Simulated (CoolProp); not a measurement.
Properties of CF3OCH3 (HFE-143m) at several states.

The numbers come from the reference Helmholtz-energy equation of state, Akasaka 2012 in CoolProp.

```csv
T (K),p (bar),phase,density (kg/m³),cv (kJ/(kg K)),speed of sound (m/s)
247.2,0.258,gas,1.272,0.7386,149.8
273.8,43,liquid,1183,0.9530,637.7
292.6,2.21,gas,9.658,0.8475,156.1
362.9,7.75,gas,28.45,0.9761,166.8
269.6,1.37,gas,6.433,0.8028,151.5
```
